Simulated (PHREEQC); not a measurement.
Consider water at 35 °C with 0.011 mol HBr, 0.15 mol LiI and 8.5e-06 mol Ag2SO4 per kg of water. Closed to the air; pH follows from the charge balance.

Computed with PHREEQC (ion-association model, wateq4f.dat).

This is a speciation only: nothing precipitates in the calculation.

Problem. What pH does the model give?

Solution. pH 2.05.

Problem. In which forms is S present?

Solution. SO4-2 60 %, HSO4- 27 %, LiSO4- 13 % of the S.
